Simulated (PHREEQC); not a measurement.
PHREEQC input (ion-association model, wateq4f.dat):

```
SOLUTION 1
  temp 36
  units mol/kgw
  pH 7 charge
  N(5) 0.02
  Pb 0.01
  F 0.0108
  Na 0.01142
  Cl 0.00062
END
```

Output (species under 1e-08 mol/kgw left out):

```
Initial solution 1.

-----------------------------Solution composition------------------------------

	Elements           Molality       Moles

	Cl                6.200e-04   6.200e-04
	F                 1.080e-02   1.080e-02
	N(5)              2.000e-02   2.000e-02
	Na                1.142e-02   1.142e-02
	Pb                1.000e-02   1.000e-02

----------------------------Description of solution----------------------------

                                       pH  =   5.563      Charge balance
                                       pe  =   4.000
                        Activity of water  =   0.999
                 Ionic strength (mol/kgw)  =   3.732e-02
                       Mass of water (kg)  =   1.000e+00
                 Total alkalinity (eq/kg)  =   7.841e-17
                       Temperature (°C)  =  36.00
                  Electrical balance (eq)  =   7.756e-15
 Percent error, 100*(Cat-|An|)/(Cat+|An|)  =   0.00
                               Iterations  =   7
                                  Total H  = 1.110125e+02
                                  Total O  = 5.556626e+01

----------------------------Distribution of species----------------------------

                                               Log       Log       Log    mole V
   Species          Molality    Activity  Molality  Activity     Gamma  cm³/mol

   H+              3.170e-06   2.737e-06    -5.499    -5.563    -0.064      0.00
   H2O             5.551e+01   9.991e-01     1.744    -0.000     0.000     18.13
Cl            6.200e-04
   Cl-             5.167e-04   4.282e-04    -3.287    -3.368    -0.082     (0)
   PbCl+           1.032e-04   8.613e-05    -3.986    -4.065    -0.078     (0)
   PbCl2           4.754e-08   4.795e-08    -7.323    -7.319     0.004     (0)
F             1.080e-02
   F-              9.834e-03   8.139e-03    -2.007    -2.089    -0.082     (0)
   PbF+            6.732e-04   5.621e-04    -3.172    -3.250    -0.078     (0)
   PbF2            9.260e-05   9.340e-05    -4.033    -4.030     0.004     (0)
   NaF             4.421e-05   4.460e-05    -4.354    -4.351     0.004     (0)
   HF              4.055e-05   4.090e-05    -4.392    -4.388     0.004     (0)
   PbF3-           6.596e-06   5.507e-06    -5.181    -5.259    -0.078     (0)
   HF2-            1.657e-06   1.371e-06    -5.781    -5.863    -0.082     (0)
   PbF4-2          4.416e-08   2.145e-08    -7.355    -7.669    -0.314     (0)
N(5)          2.000e-02
   NO3-            1.893e-02   1.559e-02    -1.723    -1.807    -0.084     (0)
   PbNO3+          1.072e-03   8.953e-04    -2.970    -3.048    -0.078     (0)
Na            1.142e-02
   Na+             1.138e-02   9.522e-03    -1.944    -2.021    -0.077     (0)
   NaF             4.421e-05   4.460e-05    -4.354    -4.351     0.004     (0)
Pb            1.000e-02
   Pb+2            7.994e-03   3.883e-03    -2.097    -2.411    -0.314     (0)
   PbNO3+          1.072e-03   8.953e-04    -2.970    -3.048    -0.078     (0)
   PbF+            6.732e-04   5.621e-04    -3.172    -3.250    -0.078     (0)
   PbCl+           1.032e-04   8.613e-05    -3.986    -4.065    -0.078     (0)
   PbF2            9.260e-05   9.340e-05    -4.033    -4.030     0.004     (0)
   PbOH+           3.311e-05   2.764e-05    -4.480    -4.558    -0.078     (0)
   Pb2OH+3         1.220e-05   2.403e-06    -4.914    -5.619    -0.706     (0)
   PbF3-           6.596e-06   5.507e-06    -5.181    -5.259    -0.078     (0)
   PbCl2           4.754e-08   4.795e-08    -7.323    -7.319     0.004     (0)
   PbF4-2          4.416e-08   2.145e-08    -7.355    -7.669    -0.314     (0)
   Pb3(OH)4+2      1.386e-08   6.734e-09    -7.858    -8.172    -0.314     (0)

------------------------------Saturation indices-------------------------------

  Phase               SI** log IAP   log K(309 K,   1 atm)

  Cotunnite        -4.52     -9.15   -4.62  PbCl2
  H2(g)           -19.13    -22.32   -3.20  H2
  H2O(g)           -1.24     -0.00    1.24  H2O
  Halite           -7.00     -5.39    1.61  NaCl
  Litharge         -3.58      8.71   12.29  PbO
  Massicot         -3.76      8.71   12.47  PbO
  Matlockite        1.35     -7.87   -9.22  PbClF
  Minium          -25.74     45.27   71.01  Pb3O4
  O2(g)           -41.35    -44.31   -2.96  O2
  Pb(OH)2           0.93      8.71    7.79  Pb(OH)2
  Pb2O(OH)2        -8.77     17.43   26.20  PbO:Pb(OH)2
  Pb2O3           -24.49     36.55   61.04  Pb2O3
  PbF2              0.87     -6.59   -7.46  PbF2
  PbMetal         -14.69    -10.41    4.28  Pb
  PbO:0.3H2O       -4.27      8.71   12.98  PbO:0.33H2O
  Plattnerite     -19.62     27.84   47.46  PbO2

**For a gas, SI = log10(fugacity). Fugacity = pressure * phi / 1 atm.
  For ideal gases, phi = 1.
```

This is a speciation only: nothing precipitates in the calculation. Saturation is exceeded, for instance for Matlockite, PbF2; the values hold only as long as no solid forms. At this temperature some constants are extrapolated from 25 °C, and those without enthalpy data are left unchanged. Rows of some solids may be left out of the saturation table. The pe isn't typed and stays at its default of 4, so the indices of metals, sulfur and redox gases mean little. Solids whose constants lack an enthalpy keep their 25 °C log K in the table.
